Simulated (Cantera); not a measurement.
Cantera run:

```python
import numpy as np
import cantera as ct

gas_names = """
    C CF CF2 CF3 CF4 CH CHF3 CH2 CH2F2 CH3 CH3F CH4 C2 C2F2 C2F4 C2H C2HF C2H2,acetylene C2H2,vinylidene
    C2H3,vinyl C2H4 C2H5 C2H6 C3 C3H3,propargyl C3H4,allene C3H4,propyne C3H4,cyclo- C3H5,allyl
    C3H6,propylene C3H6,cyclo- C3H7,n-propyl C3H7,i-propyl C3H8 C4 C4H2 C4H4,1,3-cyclo- C4H6,butadiene
    C4H6,2-butyne C4H6,cyclo- C4H8,1-butene C4H8,cis2-buten C4H8,tr2-butene C4H8,isobutene C4H8,cyclo-
    C4H9,n-butyl C4H9,i-butyl C4H9,s-butyl C4H9,t-butyl C4H10,isobutane C4H10,n-butane C5 C5H6,1,3cyclo-
    C5H8,cyclo- C5H10,1-pentene C5H10,cyclo- C5H11,pentyl C5H11,t-pentyl C5H12,n-pentane C5H12,i-pentane
    CH3C(CH3)2CH3 C6H2 C6H5,phenyl C6H6 C6H10,cyclo- C6H12,1-hexene C6H12,cyclo- C6H13,n-hexyl
    C7H7,benzyl C7H8 C7H14,1-heptene C7H15,n-heptyl C7H16,n-heptane C8H8,styrene C8H10,ethylbenz
    C8H16,1-octene C8H17,n-octyl C8H18,isooctane C8H18,n-octane C9H19,n-nonyl C10H8,naphthale
    C10H21,n-decyl C12H9,o-bipheny C12H10,bipheny F F2 H HF H2 H2F2 H3F3 H4F4 H5F5 H6F6 H7F7 Si SiC SiC2
    SiC4H12 SiF SiF2 SiF3 SiF4 SiH SiHF3 SiH2 SiH2F2 SiH3 SiH3F SiH4 Si2 Si2C Si3
""".split()
cond_names = """
    C(gr) C6H6(L) C7H8(L) C8H18(L),n-octa Si(cr) Si(L) SiC(b)
""".split()


def load(file, names, dense=False):
    # The tables refer to 1 bar. Condensed volumes are neglected.
    table = {s.name: s for s in ct.Species.list_from_file(file)}
    out = []
    for n in names:
        d = dict(table[n].input_data)
        d["thermo"] = dict(d["thermo"], **{"reference-pressure": 1e5})
        if dense:
            d["equation-of-state"] = {"model": "constant-volume", "density": "1e6 g/cm^3"}
        out.append(ct.Species.from_dict(d))
    return out


gas = ct.Solution(thermo="ideal-gas", species=load("nasa_gas.yaml", gas_names))
cond = {s.name: ct.Solution(thermo="fixed-stoichiometry", species=[s], name=s.name)
        for s in load("nasa_condensed.yaml", cond_names, dense=True)}
atoms = {
    'C2F6': {'C': 2, 'F': 6},
    'Si': {'Si': 1},
    'H2': {'H': 2},
}
top_T = {'C(gr)': 4500, 'SiC(b)': 3050}  # K; cautious upper limits of use, not melting points


def equilibrate(T, P, feed):
    n = {}
    for name, mol in feed.items():
        for a, k in atoms[name].items():
            n[a] = n.get(a, 0.0) + k * mol
    gas.TPX = T, P, n
    mass = sum(n.values()) * gas.mean_molecular_weight
    gas.equilibrate("TP")
    valid = [c for c in cond.values() if c.min_temp <= T <= top_T.get(c.name, c.max_temp)]
    mix = ct.Mixture([(gas, mass / gas.mean_molecular_weight)] + [(c, 0.0) for c in valid])
    mix.T, mix.P = T, P
    mix.equilibrate("TP", solver="vcs", rtol=1e-11, max_steps=5000)
    return mix


results = []
feed = {'C2F6': 1, 'Si': 0.06, 'H2': 0.32}  # mol
P = 4.7  # Pa
for T in [1073, 1173, 1273, 1373, 1473, 1573, 1673, 1773]:
    mix = equilibrate(T, P, feed)
    results.append((T, P, feed, dict(zip(mix.species_names, mix.species_moles))))

top = {s: max(r[3][s] / sum(r[3][g] for g in gas_names) for r in results) for s in gas_names}
cols = sorted((s for s in top if top[s] > 1e-05), key=lambda s: -top[s])[:8]
seen = [c for c in cond_names if any(r[3].get(c, 0) > 1e-12 for r in results)]
print("log10 of partial pressures in bar; condensed amounts in mol")
print(f"{'T/K':>10s}" + "".join(f"{s[:9]:>10s}" for s in cols + seen))
for T, P, feed, n in results:
    ng = sum(n[g] for g in gas_names)
    print(f"{T:10.4g}" + "".join(f"{np.log10(max(n[s] / ng * P / 1e5, 1e-99)):10.3f}" for s in cols)
          + "".join(f"{n.get(c, 0):10.4g}" for c in seen))
```

Result:

```
log10 of partial pressures in bar; condensed amounts in mol
       T/K       CF4        HF         F       CF2      SiF4       CF3        CF     C(gr)
      1073    -4.517    -4.818   -11.217   -10.522    -5.846   -11.046   -17.358      0.72
      1173    -4.517    -4.818    -9.905    -9.352    -5.846   -10.099   -15.336      0.72
      1273    -4.517    -4.818    -8.799    -8.368    -5.846    -9.302   -13.633    0.7199
      1373    -4.518    -4.819    -7.854    -7.529    -5.847    -8.623   -12.181    0.7195
      1473    -4.520    -4.820    -7.037    -6.808    -5.848    -8.039   -10.928    0.7176
      1573    -4.531    -4.825    -6.326    -6.184    -5.853    -7.535    -9.837    0.7107
      1673    -4.568    -4.843    -5.707    -5.650    -5.871    -7.114    -8.886     0.691
      1773    -4.690    -4.900    -5.179    -5.222    -5.928    -6.808    -8.065    0.6493
```

These are equilibrium values from Cantera (NASA tables, ideal gas, pure condensed phases), not measurements of a reactor. The feed counts by its element totals alone. Gases not in the tables: C2F6 and larger saturated fluorocarbons.
